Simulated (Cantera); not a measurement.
Input (Python, Cantera) and output of one run.

```python
import numpy as np
import cantera as ct

gas_names = """
    N2O OH NH3 H2O2 H2 NO
""".split()
cond_names = """
    Zr(a) Zr(b) Zr(L) ZrO2(a) ZrO2(b) ZrO2(L) ZrN(s) ZrN(L)
""".split()


# ... load() reads the species with a 1 bar reference pressure and builds the phases ...
species = {s.name: s for s in load("nasa_gas.yaml", gas_names) + load("nasa_condensed.yaml", cond_names)}
# Each term lists the table entries of one substance; the one whose range holds T is used.
reactions = {
    '2 N2O(g) + 7 Zr + 12 OH(g) = 4 NH3(g) + 7 ZrO2':
        [(-2, ['N2O']), (-7, ['Zr(a)', 'Zr(b)', 'Zr(L)']), (-12, ['OH']), (4, ['NH3']), (7, ['ZrO2(a)', 'ZrO2(b)', 'ZrO2(L)'])],
    '3 H2O2(g) + 2 ZrN = 2 ZrO2 + 3 H2(g) + 2 NO(g)':
        [(-3, ['H2O2']), (-2, ['ZrN(s)', 'ZrN(L)']), (2, ['ZrO2(a)', 'ZrO2(b)', 'ZrO2(L)']), (3, ['H2']), (2, ['NO'])],
}


def pick(names, T):
    return next(species[n] for n in names if species[n].thermo.min_temp <= T <= species[n].thermo.max_temp)


results = []
for label, terms in reactions.items():
    print(label)
    print("     T/K   dH/kJ  dS/(J/K)   dG/kJ   log10 K")
    for T in [300, 1700, 1725, 1750, 1775, 1800]:
        used = [(nu, pick(names, T)) for nu, names in terms]
        dH = sum(nu * s.thermo.h(T) for nu, s in used) / 1e6
        dS = sum(nu * s.thermo.s(T) for nu, s in used) / 1e3
        dG = dH - T * dS / 1e3
        logK = -dG * 1e6 / (ct.gas_constant * T * np.log(10))
        results.append((label, T, dH, dS, dG, logK, [s.name for _, s in used]))
        print(f"{T:8g} {dH:8.1f} {dS:8.1f} {dG:8.1f} {logK:8.2f}")
```

Result:

```
2 N2O(g) + 7 Zr + 12 OH(g) = 4 NH3(g) + 7 ZrO2
     T/K   dH/kJ  dS/(J/K)   dG/kJ   log10 K
     300  -8501.5  -1793.7  -7963.4  1386.53
    1700  -8417.5  -1735.7  -5466.9   167.97
    1725  -8416.2  -1734.9  -5423.5   164.23
    1750  -8415.0  -1734.2  -5380.1   160.59
    1775  -8413.8  -1733.5  -5336.8   157.05
    1800  -8412.7  -1732.9  -5293.5   153.61
3 H2O2(g) + 2 ZrN = 2 ZrO2 + 3 H2(g) + 2 NO(g)
     T/K   dH/kJ  dS/(J/K)   dG/kJ   log10 K
     300   -872.9    133.2   -912.8   158.94
    1700   -834.0    188.5  -1154.5    35.47
    1725   -834.2    188.4  -1159.2    35.10
    1750   -834.5    188.2  -1163.9    34.74
    1775   -834.8    188.0  -1168.6    34.39
    1800   -835.1    187.9  -1173.3    34.05
```

Cantera with NASA thermochemical tables; ideal gases at 1 bar, condensed phases pure. ZrN: taken at fixed stoichiometry. Condensed species are held in their standard states even where they would react or evaporate.
